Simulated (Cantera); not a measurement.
Input: 1 mol CHF3, a varied amount of Si, 1.3 mol H2, equilibrated at 0.600 Torr.

Points: T (K) = 1248, 1323, 1398, 1473, 1548, 1623, 1698, 1773, 1848, 1923, 1998, 2073; n(Si) (mol) = 0.05, 0.23, 0.41, 0.59, 0.77, 0.95, 1.1, 1.3.

Cantera's Mixture.equilibrate('TP', solver="vcs", rtol=1e-11, max_steps=5000) on the NASA tables stopped like this:

```
ERROR: FAILURE its = 5001!

*******************************************************************************
CanteraError thrown by MultiPhase::equilibrate:
VCS solver failed. Return code: -1
*******************************************************************************
```

Q: What got this run through?

A: Several could match; the one computed here: The failure is numerical, not chemical. The same input converged with solver="gibbs", rtol=1e-10, max_steps=50000, and the result passed a check of the equilibrium conditions:
```
   1248       0.05  C(gr)
   1248       0.23  C(gr)
   1248       0.41  C(gr)
   1248       0.59  C(gr)
   1248       0.77  C(gr) + SiC(b)
   1248       0.95  C(gr) + SiC(b)
   1248        1.1  C(gr) + SiC(b)
   1248        1.3  C(gr) + SiC(b)
   1323       0.05  C(gr)
   1323       0.23  C(gr)
   1323       0.41  C(gr)
   1323       0.59  C(gr)
   1323       0.77  C(gr) + SiC(b)
   1323       0.95  C(gr) + SiC(b)
   1323        1.1  C(gr) + SiC(b)
   1323        1.3  C(gr) + SiC(b)
   1398       0.05  C(gr)
   1398       0.23  C(gr)
   1398       0.41  C(gr)
   1398       0.59  C(gr)
   1398       0.77  C(gr) + SiC(b)
   1398       0.95  C(gr) + SiC(b)
   1398        1.1  C(gr) + SiC(b)
   1398        1.3  C(gr) + SiC(b)
   1473       0.05  C(gr)
   1473       0.23  C(gr)
   1473       0.41  C(gr)
   1473       0.59  C(gr)
   1473       0.77  C(gr) + SiC(b)
   1473       0.95  C(gr) + SiC(b)
   1473        1.1  C(gr) + SiC(b)
   1473        1.3  C(gr) + SiC(b)
   1548       0.05  C(gr)
   1548       0.23  C(gr)
   1548       0.41  C(gr)
   1548       0.59  C(gr)
   1548       0.77  C(gr)
   1548       0.95  C(gr) + SiC(b)
   1548        1.1  C(gr) + SiC(b)
   1548        1.3  C(gr) + SiC(b)
   1623       0.05  C(gr)
   1623       0.23  C(gr)
   1623       0.41  C(gr)
   1623       0.59  C(gr)
   1623       0.77  C(gr)
   1623       0.95  C(gr) + SiC(b)
   1623        1.1  C(gr) + SiC(b)
   1623        1.3  C(gr) + SiC(b)
   1698       0.05  C(gr)
   1698       0.23  C(gr)
   1698       0.41  C(gr)
   1698       0.59  C(gr)
   1698       0.77  C(gr)
   1698       0.95  C(gr) + SiC(b)
   1698        1.1  C(gr) + SiC(b)
   1698        1.3  C(gr) + SiC(b)
   1773       0.05  C(gr)
   1773       0.23  C(gr)
   1773       0.41  C(gr)
   1773       0.59  C(gr)
   1773       0.77  C(gr)
   1773       0.95  C(gr) + SiC(b)
   1773        1.1  C(gr) + SiC(b)
   1773        1.3  C(gr) + SiC(b)
   1848       0.05  C(gr)
   1848       0.23  C(gr)
   1848       0.41  C(gr)
   1848       0.59  C(gr)
   1848       0.77  C(gr)
   1848       0.95  C(gr) + SiC(b)
   1848        1.1  C(gr) + SiC(b)
   1848        1.3  C(gr) + SiC(b)
   1923       0.05  C(gr)
   1923       0.23  C(gr)
   1923       0.41  C(gr)
   1923       0.59  C(gr)
   1923       0.77  C(gr)
   1923       0.95  C(gr)
   1923        1.1  C(gr) + SiC(b)
   1923        1.3  C(gr) + SiC(b)
   1998       0.05  C(gr)
   1998       0.23  C(gr)
   1998       0.41  C(gr)
   1998       0.59  C(gr)
   1998       0.77  C(gr)
   1998       0.95  C(gr)
   1998        1.1  C(gr) + SiC(b)
   1998        1.3  C(gr) + SiC(b)
   2073       0.05  C(gr)
   2073       0.23  C(gr)
   2073       0.41  C(gr)
   2073       0.59  C(gr)
   2073       0.77  C(gr)
   2073       0.95  C(gr)
   2073        1.1  C(gr)
   2073        1.3  C(gr) + SiC(b)
```

The gas is ideal and each condensed phase is pure. The tables' values for SiF2, SiF3 are old estimates.
